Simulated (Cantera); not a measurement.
A Cantera script and what it prints.

```python
import numpy as np
import cantera as ct

gas_names = """
    ZrO2 NH3 H2O2
""".split()
cond_names = """
    Zr(a) Zr(b) Zr(L) ZrN(s) ZrN(L)
""".split()


# ... load() reads the species with a 1 bar reference pressure and builds the phases ...
species = {s.name: s for s in load("nasa_gas.yaml", gas_names) + load("nasa_condensed.yaml", cond_names)}
# Each term lists the table entries of one substance; the one whose range holds T is used.
reactions = {
    '3 ZrO2(g) + 2 NH3(g) = 3 H2O2(g) + Zr + 2 ZrN':
        [(-3, ['ZrO2']), (-2, ['NH3']), (3, ['H2O2']), (1, ['Zr(a)', 'Zr(b)', 'Zr(L)']), (2, ['ZrN(s)', 'ZrN(L)'])],
}


def pick(names, T):
    return next(species[n] for n in names if species[n].thermo.min_temp <= T <= species[n].thermo.max_temp)


results = []
for label, terms in reactions.items():
    print(label)
    print("     T/K   dH/kJ  dS/(J/K)   dG/kJ   log10 K")
    for T in [300, 2098, 2198, 2298, 2398, 2498, 2598, 2698, 2798, 2898]:
        used = [(nu, pick(names, T)) for nu, names in terms]
        dH = sum(nu * s.thermo.h(T) for nu, s in used) / 1e6
        dS = sum(nu * s.thermo.s(T) for nu, s in used) / 1e3
        dG = dH - T * dS / 1e3
        logK = -dG * 1e6 / (ct.gas_constant * T * np.log(10))
        results.append((label, T, dH, dS, dG, logK, [s.name for _, s in used]))
        print(f"{T:8g} {dH:8.1f} {dS:8.1f} {dG:8.1f} {logK:8.2f}")
```

Result:

```
3 ZrO2(g) + 2 NH3(g) = 3 H2O2(g) + Zr + 2 ZrN
     T/K   dH/kJ  dS/(J/K)   dG/kJ   log10 K
     300   -188.9   -386.3    -73.0    12.72
    2098   -105.6   -306.7    537.9   -13.39
    2198    -77.9   -293.8    567.7   -13.49
    2298    -70.9   -290.6    597.0   -13.57
    2398    -63.7   -287.6    625.9   -13.63
    2498    -56.4   -284.6    654.5   -13.69
    2598    -48.9   -281.6    682.8   -13.73
    2698    -41.2   -278.7    710.8   -13.76
    2798    -33.5   -275.9    738.5   -13.79
    2898    -25.5   -273.1    766.0   -13.81
```

Source: NASA polynomial tables (part measured, part estimated), evaluated in Cantera. ZrN: taken at fixed stoichiometry. Condensed species are held in their standard states even where they would react or evaporate.
